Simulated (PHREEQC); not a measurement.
Na2HPO4 is added in steps, without added water, to 1 kg of water holding 0.96 mmol/kgw Pb(BF4)2 and 0.042 mmol/kgw HBF4, at 20 °C. Oxygen alone is held at its pressure in air (log pO2 = -0.68). CO2 from the air is kept out. Solids allowed: PbF2, Litharge, Hxypyromorphite. Others were left out.

Base run: PHREEQC, ion-association model, wateq4f.dat. Each further column changes one thing. The table gives pH.

```json
[
 {"Na2HPO4 added (mol)": "0", "base": "3.05", "HBF4 from 4.2e-05 to 0.00021 mol/kgw": "3.01", "HBF4 replaced by NH4F at the same molality": "3.07", "HBF4 replaced by CsF at the same molality": "3.07", "no solid may form": "3.05"},
 {"Na2HPO4 added (mol)": "0.0012", "base": "3.20", "HBF4 from 4.2e-05 to 0.00021 mol/kgw": "3.17", "HBF4 replaced by NH4F at the same molality": "3.21", "HBF4 replaced by CsF at the same molality": "3.21", "no solid may form": "3.34"},
 {"Na2HPO4 added (mol)": "0.0018", "base": "3.28", "HBF4 from 4.2e-05 to 0.00021 mol/kgw": "3.24", "HBF4 replaced by NH4F at the same molality": "3.29", "HBF4 replaced by CsF at the same molality": "3.29", "no solid may form": "3.47"},
 {"Na2HPO4 added (mol)": "0.003", "base": "3.49", "HBF4 from 4.2e-05 to 0.00021 mol/kgw": "3.44", "HBF4 replaced by NH4F at the same molality": "3.51", "HBF4 replaced by CsF at the same molality": "3.51", "no solid may form": "3.74"},
 {"Na2HPO4 added (mol)": "0.0036", "base": "3.61", "HBF4 from 4.2e-05 to 0.00021 mol/kgw": "3.56", "HBF4 replaced by NH4F at the same molality": "3.63", "HBF4 replaced by CsF at the same molality": "3.63", "no solid may form": "3.88"},
 {"Na2HPO4 added (mol)": "0.0048", "base": "3.87", "HBF4 from 4.2e-05 to 0.00021 mol/kgw": "3.79", "HBF4 replaced by NH4F at the same molality": "3.89", "HBF4 replaced by CsF at the same molality": "3.89", "no solid may form": "4.22"},
 {"Na2HPO4 added (mol)": "0.0054", "base": "4.01", "HBF4 from 4.2e-05 to 0.00021 mol/kgw": "3.92", "HBF4 replaced by NH4F at the same molality": "4.04", "HBF4 replaced by CsF at the same molality": "4.04", "no solid may form": "4.50"},
 {"Na2HPO4 added (mol)": "0.0066", "base": "4.42", "HBF4 from 4.2e-05 to 0.00021 mol/kgw": "4.22", "HBF4 replaced by NH4F at the same molality": "4.52", "HBF4 replaced by CsF at the same molality": "4.52", "no solid may form": "6.10"},
 {"Na2HPO4 added (mol)": "0.0072", "base": "5.07", "HBF4 from 4.2e-05 to 0.00021 mol/kgw": "4.44", "HBF4 replaced by NH4F at the same molality": "5.43", "HBF4 replaced by CsF at the same molality": "5.43", "no solid may form": "6.37"},
 {"Na2HPO4 added (mol)": "0.0084", "base": "6.27", "HBF4 from 4.2e-05 to 0.00021 mol/kgw": "5.86", "HBF4 replaced by NH4F at the same molality": "6.34", "HBF4 replaced by CsF at the same molality": "6.34", "no solid may form": "6.64"},
 {"Na2HPO4 added (mol)": "0.009", "base": "6.45", "HBF4 from 4.2e-05 to 0.00021 mol/kgw": "6.20", "HBF4 replaced by NH4F at the same molality": "6.50", "HBF4 replaced by CsF at the same molality": "6.50", "no solid may form": "6.73"},
 {"Na2HPO4 added (mol)": "0.0102", "base": "6.66", "HBF4 from 4.2e-05 to 0.00021 mol/kgw": "6.51", "HBF4 replaced by NH4F at the same molality": "6.70", "HBF4 replaced by CsF at the same molality": "6.70", "no solid may form": "6.86"},
 {"Na2HPO4 added (mol)": "0.0108", "base": "6.74", "HBF4 from 4.2e-05 to 0.00021 mol/kgw": "6.61", "HBF4 replaced by NH4F at the same molality": "6.77", "HBF4 replaced by CsF at the same molality": "6.77", "no solid may form": "6.91"},
 {"Na2HPO4 added (mol)": "0.012", "base": "6.85", "HBF4 from 4.2e-05 to 0.00021 mol/kgw": "6.75", "HBF4 replaced by NH4F at the same molality": "6.88", "HBF4 replaced by CsF at the same molality": "6.88", "no solid may form": "6.99"}
]
```

H3PO4, which wateq4f.dat lacks, is added to it with the constant of phreeqc.dat. Real BF4- forms and hydrolyses slowly; the run takes it at equilibrium. The database has no phosphate complexes of Pb. In at least one series the solution becomes supersaturated in solids that the run did not let form, among them Hxypyromorphite.
